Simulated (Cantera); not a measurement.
Charge: 1 mol SiC, a varied amount of O₂, 3.3 mol H₂, at 70.0 mbar.

These are equilibrium values from Cantera (NASA tables, ideal gas, pure condensed phases), not measurements of a reactor. Candidate condensed phases: C, C₆H₆, C₇H₈, C₈H₁₈, H₂O, Si, SiC, SiO₂; 123 gas species. Mutual solubility and eutectic melting of coexisting phases are not modelled. The tables hold silica as quartz up to 1696 K and as liquid above; real silica turns to tridymite and cristobalite and melts near 1996 K. Kinetics and transport are ignored.

Stable condensed phases, one row left out:

```
T in K \ n(O₂) in mol
         0.0034 0.0063  0.012  0.021   0.04  0.074   0.14   0.25   0.47
   2000       A      A      A      A      A      A      A      A      A
   1950       A      A      A      A      A      A      A      A      A
   1900       A      A      A      A      A      A      A      A      A
   1850       A      A      A      A      A      A      A      A      A
   1800       A      A      A      A      A      A      A      A      A
   1750       A      A      A      A      A      A      A      A      A
   1700       A      A      A      A      A      A      A      A      B
   1650       A      A      A      A      A      A      A      B      B
   1600       A      A      A      A      A      B      B      B      B
   1500       A      A      B      B      B      B      B      B      B
   1450       A      B      B      B      B      B      B      B      B
   1400       B      B      B      B      B      B      B      B      C
```

A: SiC; B: SiC + SiO₂; C: C + SiC + SiO₂.

### Question
Give the row for 1550 K.

### Answer
0.0034: SiC; 0.0063: SiC; 0.012: SiC; 0.021: SiC; 0.04: SiC + SiO₂; 0.074: SiC + SiO₂; 0.14: SiC + SiO₂; 0.25: SiC + SiO₂; 0.47: SiC + SiO₂.
